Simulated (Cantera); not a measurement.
A closed system holds: 1 mol CHF3, 2.2 mol F2, 4 mol H2, held at 1800 °C and 1.00 bar.

Equilibrium computed with Cantera from the NASA thermochemical tables; the gas is ideal and each condensed phase is pure. Candidate condensed phases: C, C6H6, C7H8, C8H18; 95 gas species. Equilibrium is a limit: real reactors are often held back by kinetics, nucleation or transport.

Base state: HF 0.902, H2 0.0970, H 0.000820, C2H2 (acetylene) 0.000119 (mole fractions); condensed: C(graphite).

Problem. What changes in the equilibrium state with this change: F2 from 2.2 to 0.012 mol?

Solution. 
| species | before | after |
|---|---|---|
| HF | 0.902 | 0.503 |
| H2 | 0.0970 | 0.495 |
| H | 0.000820 | 0.00185 |
| CH4 | 3.31e-6 | 8.62e-5 |
| C2H2 (acetylene) | 0.000119 | 0.000607 |
| C(graphite), mol | 0.998 | 0.992 |
